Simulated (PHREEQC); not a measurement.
Make-up at 20 °C: 8.6 mmol/kgw H2SO4 and 2 mmol/kgw KH2PO4. It is in equilibrium with CO2 at log p = -3.4 (atm). Otherwise closed; pH follows from the charge balance.

The numbers come from PHREEQC with the ion-association model, phreeqc.dat.

Each row changes one thing in this solution. No solid was allowed to form.

```csv
case,pH,ionic strength (mol/kgw),HSO4- (mol/kgw),H3PO4 (mol/kgw),H2PO4- (mol/kgw),HPO4-2 (mol/kgw)
as made,1.95,0.0198,0.00341,0.00115,0.000847,6.78e-9
0.00011 mol/kgw NaCl added,1.95,0.0199,0.00341,0.00115,0.000847,6.79e-9
KH2PO4 replaced by Na2HPO4 at the same molality,…,0.0204,0.00311,0.00108,0.000916,8.47e-9
KH2PO4 from 0.002 to 0.0002 mol/kgw,…,0.0187,0.00358,0.000119,8.12e-5,6.02e-10
temperature from 20 to 5 °C,…,0.0208,0.00292,0.00108,0.000921,6.44e-9
```

Problem. Complete the blanks.

Solution. 
- KH2PO4 replaced by Na2HPO4 at the same molality, pH: 2.01
- KH2PO4 from 0.002 to 0.0002 mol/kgw, pH: 1.92
- temperature from 20 to 5 °C, pH: 1.93

Constants without temperature data keep their 25 °C values here.
